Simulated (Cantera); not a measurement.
Charge: 1 mol NaBr, 0.18 mol O2, 51 mol H2, equilibrated at 1050 K and 0.400 Pa.

Cantera equilibrium calculation (NASA polynomials, part measured and part estimated; ideal gas, pure solids and liquids). Candidate condensed phases: Br2, H2O, Na, NaBr, NaOH, NaO2, Na2O, Na2O2; 20 gas species. Rates play no part.

Base state: H2 0.974, NaBr 0.0190, H2O 0.00692, Na 0.000210, HBr 0.000209 (mole fractions); condensed: gas only.

Question: What changes in the equilibrium state with this change: NaBr replaced by SrF2?

Answer: 
```json
[
 {"species": "H2", "before": "0.974", "after": "0.992"},
 {"species": "H2O", "before": "0.00692", "after": "0.00655"},
 {"species": "HF", "before": "0", "after": "0.00100"},
 {"species": "NaBr", "before": "0.0190", "after": "0"},
 {"species": "Na", "before": "0.000210", "after": "0"},
 {"species": "HBr", "before": "0.000209", "after": "0"},
 {"species": "SrF2(s), mol", "before": "0", "after": "0.974"},
 {"species": "SrO(s), mol", "before": "0", "after": "0.0256"}
]
```
Mutual solubility and eutectic melting of coexisting phases are not modelled. Further candidate phases: Sr, SrF2, SrO, Sr(OH)2.

Question: What changes in the equilibrium state with this change: pressure from 0.400 Pa to 1.00 bar?

Answer: 
```json
[
 {"species": "H2", "before": "0.974", "after": "0.992"},
 {"species": "H2O", "before": "0.00692", "after": "0.00706"},
 {"species": "NaBr", "before": "0.0190", "after": "0.000517"},
 {"species": "Na", "before": "0.000210", "after": "1.51e-6"},
 {"species": "HBr", "before": "0.000209", "after": "1.60e-6"},
 {"species": "NaBr(l), mol", "before": "0", "after": "0.974"}
]
```
Gases not in the tables: NaBr and NaI dimers.
